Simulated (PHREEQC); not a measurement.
PHREEQC input (ion-association model, wateq4f.dat):

```
SOLUTION 1
  temp 25
  units mmol/kgw
  pH 7 charge
  F 5.9
  Ag 2.8
  S(6) 43
  Na 86
END
```

Output (species under 1e-12 mol/kgw left out):

```
Initial solution 1.

-----------------------------Solution composition------------------------------

	Elements           Molality       Moles

	Ag                2.800e-03   2.800e-03
	F                 5.900e-03   5.900e-03
	Na                8.600e-02   8.600e-02
	S(6)              4.300e-02   4.300e-02

----------------------------Description of solution----------------------------

                                       pH  =   3.366      Charge balance
                                       pe  =   4.000
                        Activity of water  =   0.998
                 Ionic strength (mol/kgw)  =   1.201e-01
                       Mass of water (kg)  =   1.000e+00
                 Total alkalinity (eq/kg)  =  -3.100e-03
                       Temperature (°C)  =  25.00
                  Electrical balance (eq)  =  -3.208e-13
 Percent error, 100*(Cat-|An|)/(Cat+|An|)  =  -0.00
                               Iterations  =   7
                                  Total H  = 1.110155e+02
                                  Total O  = 5.567822e+01

----------------------------Distribution of species----------------------------

                                               Log       Log       Log    mole V
   Species          Molality    Activity  Molality  Activity     Gamma  cm³/mol

   H+              5.264e-04   4.305e-04    -3.279    -3.366    -0.087      0.00
   OH-             3.104e-11   2.320e-11   -10.508   -10.634    -0.126     (0)
   H2O             5.551e+01   9.977e-01     1.744    -0.001     0.000     18.07
Ag            2.800e-03
   Ag+             2.231e-03   1.720e-03    -2.651    -2.764    -0.113     (0)
   AgSO4-          5.578e-04   4.301e-04    -3.254    -3.366    -0.113     (0)
   AgF             1.114e-05   1.145e-05    -4.953    -4.941     0.012     (0)
   AgOH            3.878e-12   3.987e-12   -11.411   -11.399     0.012     (0)
F             5.900e-03
   F-              3.888e-03   2.906e-03    -2.410    -2.537    -0.126     (0)
   HF              1.825e-03   1.877e-03    -2.739    -2.727     0.012     (0)
   NaF             1.014e-04   1.042e-04    -3.994    -3.982     0.012     (0)
   HF2-            2.800e-05   2.093e-05    -4.553    -4.679    -0.126     (0)
   AgF             1.114e-05   1.145e-05    -4.953    -4.941     0.012     (0)
   H2F2            8.927e-06   9.177e-06    -5.049    -5.037     0.012     (0)
Na            8.600e-02
   Na+             8.074e-02   6.233e-02    -1.093    -1.205    -0.112     (0)
   NaSO4-          5.154e-03   4.005e-03    -2.288    -2.397    -0.109     (0)
   NaF             1.014e-04   1.042e-04    -3.994    -3.982     0.012     (0)
S(6)          4.300e-02
   SO4-2           3.659e-02   1.282e-02    -1.437    -1.892    -0.455     (0)
   NaSO4-          5.154e-03   4.005e-03    -2.288    -2.397    -0.109     (0)
   HSO4-           7.024e-04   5.367e-04    -3.153    -3.270    -0.117     (0)
   AgSO4-          5.578e-04   4.301e-04    -3.254    -3.366    -0.113     (0)

------------------------------Saturation indices-------------------------------

  Phase               SI** log IAP   log K(298 K,   1 atm)

  Ag2O            -11.38      1.20   12.58  Ag2O
  AgF:4H2O         -5.85     -5.30    0.55  AgF:4H2O
  AgMetal           6.75     -6.76  -13.51  Ag
  H2(g)           -14.73    -17.88   -3.15  H2
  H2O(g)           -1.51     -0.00    1.51  H2O
  Mirabilite       -3.20     -4.31   -1.11  Na2SO4:10H2O
  O2(g)           -53.73    -56.62   -2.89  O2
  Thenardite       -4.12     -4.30   -0.18  Na2SO4

**For a gas, SI = log10(fugacity). Fugacity = pressure * phi / 1 atm.
  For ideal gases, phi = 1.
```

Precipitation was switched off in this run. Rows of some solids may be left out of the saturation table. The pe isn't typed and stays at its default of 4, so the indices of metals, sulfur and redox gases mean little.
